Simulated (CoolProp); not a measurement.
The fluid at 298.15 K and 15.3 MPa flows at 1.3 m/s in a round tube of 2 mm bore and 45 µm roughness, fully developed (64/Re and Nu = 3.66 if laminar; Colebrook and Gnielinski if turbulent). The same conditions are run with several fluids, on thermodynamics alone (safety and materials aside).

Computed with CoolProp (reference Helmholtz-energy equation of state of each fluid (CHF3 (R23): Penoncello 2003; R125: Lemmon 2005; isobutane: Bücker 2006; R22: Kamei 1995)).

| fluid | Reynolds number | Darcy friction factor | pressure drop (Pa/m) | heat-transfer coefficient (W/(m² K)) | mass flow (kg/h) |
|---|---|---|---|---|---|
| CHF3 (R23) | 28000 | 0.0522 | 23000 | [?] | 15.4 |
| R125 | [?] | 0.0530 | 29400 | [?] | 19.3 |
| isobutane | 7990 | [?] | 13400 | [?] | 8.47 |
| R22 | 20400 | 0.0526 | 28000 | 7410 | 18.5 |

Question: Fill in the missing entries.

Answer: 
- CHF3 (R23), heat-transfer coefficient (W/(m² K)): 8670
- R125, Reynolds number: 17000
- R125, heat-transfer coefficient (W/(m² K)): 5590
- isobutane, Darcy friction factor: 0.0551
- isobutane, heat-transfer coefficient (W/(m² K)): 3780

Transport values come from each fluid's own correlations; those of R22 are estimates that may be off by 10 % or more.
